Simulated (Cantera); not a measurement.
What does this Cantera script print?

```python
import numpy as np
import cantera as ct

gas = ct.Solution("gri30.yaml")
gas.TP = 300, 101325
flame = ct.CounterflowDiffusionFlame(gas, width=0.02)
flame.fuel_inlet.X, flame.fuel_inlet.T = {'C2H4': 1}, 375
flame.oxidizer_inlet.X, flame.oxidizer_inlet.T = {'O2': 0.23, 'N2': 0.77}, 550
flame.set_refine_criteria(ratio=3, slope=0.12, curve=0.24, prune=0.03)
show = ['OH', 'H', 'NO', 'CO', 'C2H2']

rows = []
print(f"{'mdot':>8s}{'a_max':>10s}{'a_mean':>10s}{'Tmax/K':>9s}" + "".join(f"{s:>11s}" for s in show) + "   (peak mole fractions)")
for i, mdot in enumerate([0.25, 0.4, 0.62, 0.97, 1.5, 2.4, 3.7, 5.8]):  # kg/m2/s on the oxidiser side
    flame.oxidizer_inlet.mdot, flame.fuel_inlet.mdot = mdot, 1.1 * mdot
    flame.solve(loglevel=0, auto=(i == 0))
    if flame.T.max() < max(375, 550) + 100:
        print(f"{mdot:8.3g}  no burning solution found from the previous one")
        break
    dT = np.abs(np.gradient(flame.T, flame.grid))
    rows.append([flame.strain_rate("max"), flame.strain_rate("mean"), flame.T.max(),
                 *(flame.X[gas.species_index(s)].max() for s in show), max(dT[0], dT[-1]) / dT.max()])
    print(f"{mdot:8.3g}{rows[-1][0]:10.1f}{rows[-1][1]:10.1f}{rows[-1][2]:9.1f}" + "".join(f"{x:11.3e}" for x in rows[-1][3:-1]))
```

Output:

```
    mdot     a_max    a_mean   Tmax/K         OH          H         NO         CO       C2H2   (peak mole fractions)
    0.25     226.9      34.6   2337.6  1.159e-02  6.231e-03  6.178e-04  1.214e-01  9.657e-02
     0.4     348.5      55.3   2313.5  1.155e-02  6.717e-03  5.608e-04  1.179e-01  9.569e-02
    0.62     521.8      85.8   2292.4  1.149e-02  7.201e-03  5.169e-04  1.151e-01  9.473e-02
    0.97     789.5     134.2   2271.9  1.140e-02  7.725e-03  4.732e-04  1.127e-01  9.419e-02
     1.5    1182.0     207.5   2248.7  1.120e-02  8.217e-03  4.231e-04  1.105e-01  9.291e-02
     2.4    1822.2     332.0   2216.7  1.079e-02  8.655e-03  3.581e-04  1.082e-01  9.078e-02
     3.7    2709.4     511.8   2182.9  1.029e-02  8.961e-03  2.924e-04  1.069e-01  8.809e-02
     5.8    4078.9     802.3   2139.9  9.586e-03  9.132e-03  2.205e-04  1.071e-01  8.378e-02
```

Computed with Cantera and GRI-Mech 3.0 (53 species, 325 reactions). GRI-Mech 3.0 was tuned for natural gas; its chemistry of ethylene as a main component is partial and can be far from experiment. GRI-Mech 3.0 has no aromatics or soot, which form on the fuel side of real flames. The maximum strain rate includes the flame's own expansion and is several times the mean.
